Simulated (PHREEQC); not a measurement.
CaCl2 is added in steps, without added water, to 1 kg of water holding 0.019 mol/kgw K2HPO4 and 0.035 mol/kgw H3AsO3, at 20 °C. The system is closed to oxygen. CO2 from the air is kept out. Solids allowed: Portlandite, Hydroxyapatite, Arsenolite. Others were left out.

Base run: PHREEQC, ion-association model, wateq4f.dat. Each further column changes one thing. The table gives pH.

```
CaCl2 added (mol)  base  diluted 5-fold with water  temperature from 20 to 15 °C  K2HPO4 replaced by Na2HPO4 at the same molality  no solid may form
-----------------  ----  -------------------------  ----------------------------  -----------------------------------------------  -----------------
0                  7.90                       7.99                          7.95                                             7.90               7.90
0.011              6.60                       5.56                          6.62                                             6.60               7.71
0.022              5.32                       5.37                          5.39                                             5.32               7.59
0.033              5.12                       5.28                          5.18                                             5.12               7.52
0.044              5.02                       5.23                          5.08                                             5.02               7.48
0.055              4.95                       5.18                          5.02                                             4.95               7.45
0.066              4.91                       5.15                          4.97                                             4.91               7.42
0.077              4.87                       5.12                          4.93                                             4.87               7.40
0.088              4.84                       5.10                          4.90                                             4.84               7.39
0.099              4.81                       5.08                          4.88                                             4.81               7.37
0.11               4.79                       5.06                          4.85                                             4.79               7.36
```

H3PO4, which wateq4f.dat lacks, is added to it with the constant of phreeqc.dat. In at least one series the solution becomes supersaturated in solids that the run did not let form, among them Hydroxyapatite. Solids allowed in the column 'K2HPO4 replaced by Na2HPO4 at the same molality': Portlandite, Hydroxyapatite, Arsenolite, Halite.
